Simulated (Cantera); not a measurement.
Input (Python, Cantera) and output of one run.

```python
import numpy as np
import cantera as ct

gas_names = """
    H2O NO NbO2 NH3 OH O3
""".split()
cond_names = """
    Nb(cr) Nb(L) Nb2O5(s) Nb2O5(L) NbO2(I) NbO2(II) NbO2(III) NbO2(L) NbO(s) NbO(L)
""".split()


# ... load() reads the species with a 1 bar reference pressure and builds the phases ...
species = {s.name: s for s in load("nasa_gas.yaml", gas_names) + load("nasa_condensed.yaml", cond_names)}
# Each term lists the table entries of one substance; the one whose range holds T is used.
reactions = {
    '6 H2O(g) + 5 Nb + 4 NO(g) = 5 NbO2(g) + 4 NH3(g)':
        [(-6, ['H2O']), (-5, ['Nb(cr)', 'Nb(L)']), (-4, ['NO']), (5, ['NbO2']), (4, ['NH3'])],
    'H2O(g) + Nb2O5 = 2 NbO2 + 2 OH(g)':
        [(-1, ['H2O']), (-1, ['Nb2O5(s)', 'Nb2O5(L)']), (2, ['NbO2(I)', 'NbO2(II)', 'NbO2(III)', 'NbO2(L)']), (2, ['OH'])],
    'Nb2O5 = 2 NbO + O3(g)':
        [(-1, ['Nb2O5(s)', 'Nb2O5(L)']), (2, ['NbO(s)', 'NbO(L)']), (1, ['O3'])],
}


def pick(names, T):
    return next(species[n] for n in names if species[n].thermo.min_temp <= T <= species[n].thermo.max_temp)


results = []
for label, terms in reactions.items():
    print(label)
    print("     T/K   dH/kJ  dS/(J/K)   dG/kJ   log10 K")
    for T in [1075, 1100, 1125, 1150, 1175, 1200, 1225, 1250, 1275, 1300]:
        used = [(nu, pick(names, T)) for nu, names in terms]
        dH = sum(nu * s.thermo.h(T) for nu, s in used) / 1e6
        dS = sum(nu * s.thermo.s(T) for nu, s in used) / 1e3
        dG = dH - T * dS / 1e3
        logK = -dG * 1e6 / (ct.gas_constant * T * np.log(10))
        results.append((label, T, dH, dS, dG, logK, [s.name for _, s in used]))
        print(f"{T:8g} {dH:8.1f} {dS:8.1f} {dG:8.1f} {logK:8.2f}")
```

It prints:

```
6 H2O(g) + 5 Nb + 4 NO(g) = 5 NbO2(g) + 4 NH3(g)
     T/K   dH/kJ  dS/(J/K)   dG/kJ   log10 K
    1075   -125.0    -75.9    -43.4     2.11
    1100   -125.5    -76.4    -41.5     1.97
    1125   -126.1    -76.9    -39.6     1.84
    1150   -126.6    -77.3    -37.7     1.71
    1175   -127.1    -77.8    -35.7     1.59
    1200   -127.7    -78.3    -33.8     1.47
    1225   -128.2    -78.7    -31.8     1.36
    1250   -128.8    -79.2    -29.8     1.25
    1275   -129.4    -79.6    -27.9     1.14
    1300   -130.0    -80.1    -25.9     1.04
H2O(g) + Nb2O5 = 2 NbO2 + 2 OH(g)
     T/K   dH/kJ  dS/(J/K)   dG/kJ   log10 K
    1075    638.2    162.1    463.9   -22.54
    1100    645.7    169.0    459.8   -21.83
    1125    646.4    169.6    455.6   -21.15
    1150    647.0    170.2    451.3   -20.50
    1175    647.7    170.8    447.1   -19.87
    1200    648.4    171.3    442.8   -19.27
    1225    648.6    171.5    438.5   -18.70
    1250    648.7    171.6    434.2   -18.14
    1275    648.8    171.7    429.9   -17.61
    1300    649.0    171.8    425.6   -17.10
Nb2O5 = 2 NbO + O3(g)
     T/K   dH/kJ  dS/(J/K)   dG/kJ   log10 K
    1075   1189.9    174.5   1002.3   -48.70
    1100   1189.4    174.1    997.9   -47.39
    1125   1189.0    173.7    993.6   -46.13
    1150   1188.6    173.4    989.2   -44.93
    1175   1188.2    173.0    984.9   -43.78
    1200   1187.8    172.7    980.6   -42.68
    1225   1187.4    172.3    976.3   -41.63
    1250   1187.0    172.0    972.0   -40.62
    1275   1186.6    171.7    967.7   -39.64
    1300   1186.2    171.4    963.4   -38.71
```

Cantera with NASA thermochemical tables; ideal gases at 1 bar, condensed phases pure. NbO: taken at fixed stoichiometry. Condensed species are held in their standard states even where they would react or evaporate.
